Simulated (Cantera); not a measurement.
What does this Cantera script print?

```python
import numpy as np
import cantera as ct

gas = ct.Solution("gri30.yaml")
gas.TPX = 1025, 1200000, {'C2H4': 0.0084, 'O2': 0.016, 'N2': 1}
reactor = ct.IdealGasConstPressureReactor(gas, energy="off", clone=False)
net = ct.ReactorNet([reactor])
net.rtol, net.atol = 1e-08, 1e-18
show = ['C2H4', 'O2', 'H2', 'H', 'O', 'CH4']
times = np.geomspace(0.0001, 60, 14)

steps = ct.SolutionArray(gas, extra=["t"])
rows = []
print(f"{'t/s':>10s}{'T/K':>9s}{'P/Pa':>11s}" + "".join(f"{s:>11s}" for s in show))
for t in times:
    while net.time < t:
        t_next = net.step()
        steps.append(gas.state, t=t_next)
    rows.append([np.interp(t, steps.t, y) for y in (steps.T, steps.P, *steps(*show).X.T)])
    print(f"{t:10.3e}{rows[-1][0]:9.1f}{rows[-1][1]:11.4g}" + "".join(f"{x:11.3e}" for x in rows[-1][2:]))
rate = np.gradient(steps.T, steps.t)
print("integrator steps:", len(steps.t))
if steps.T.max() > steps.T[0] + 200:
    print(f"time of steepest temperature rise: {steps.t[rate.argmax()]:.4e} s")
gas.TPX = 1025, 1200000, {'C2H4': 0.0084, 'O2': 0.016, 'N2': 1}
gas.equilibrate("TP")
print(f"equilibrium (TP): T = {gas.T:.1f} K  " + "  ".join(f"{s} {gas[s].X[0]:.3e}" for s in show))
```

It prints:

```
       t/s      T/K       P/Pa       C2H4         O2         H2          H          O        CH4
 1.000e-04   1025.0    1.2e+06  8.200e-03  1.562e-02  3.687e-11  2.786e-17  5.894e-18  3.058e-16
 2.783e-04   1025.0    1.2e+06  8.200e-03  1.562e-02  1.026e-10  3.151e-17  6.944e-18  2.148e-15
 7.744e-04   1025.0    1.2e+06  8.200e-03  1.562e-02  2.855e-10  3.853e-17  8.694e-18  1.314e-14
 2.155e-03   1025.0    1.2e+06  8.200e-03  1.562e-02  7.945e-10  4.955e-17  1.035e-17  6.143e-14
 5.996e-03   1025.0    1.2e+06  8.200e-03  1.562e-02  2.211e-09  7.486e-17  1.244e-17  2.278e-13
 1.669e-02   1025.0    1.2e+06  8.200e-03  1.562e-02  6.153e-09  1.622e-16  1.937e-17  8.678e-13
 4.643e-02   1025.0    1.2e+06  8.200e-03  1.562e-02  1.712e-08  6.233e-16  5.595e-17  4.834e-12
 1.292e-01   1025.0    1.2e+06  8.200e-03  1.562e-02  4.769e-08  9.277e-15  7.497e-16  9.022e-11
 3.596e-01   1025.0    1.2e+06  5.925e-04  2.850e-04  1.523e-03  4.723e-08  9.761e-10  2.272e-04
 1.001e+00   1025.0    1.2e+06  4.619e-04  1.104e-05  1.596e-03  5.987e-09  1.325e-11  3.352e-04
 2.784e+00   1025.0    1.2e+06  4.493e-04  1.631e-06  1.621e-03  1.537e-09  5.751e-13  3.521e-04
 7.748e+00   1025.0    1.2e+06  4.424e-04  2.281e-07  1.647e-03  7.727e-10  4.308e-14  3.579e-04
 2.156e+01   1025.0    1.2e+06  4.340e-04  5.199e-09  1.690e-03  6.464e-10  1.305e-15  3.622e-04
 6.000e+01   1025.0    1.2e+06  4.257e-04  2.086e-13  1.787e-03  6.574e-10  8.216e-17  3.706e-04
integrator steps: 2713
equilibrium (TP): T = 1025.0 K  C2H4 9.110e-13  O2 1.455e-21  H2 9.411e-03  H 1.228e-10  O 3.657e-21  CH4 2.794e-06
```

Model: GRI-Mech 3.0 (53 species, 325 reactions), integrated in Cantera. GRI-Mech 3.0 was tuned for natural gas; its chemistry of ethylene as a main component is partial and can be far from experiment. The pressure lies above the range GRI-Mech 3.0 was tuned for (to about 10 atm).
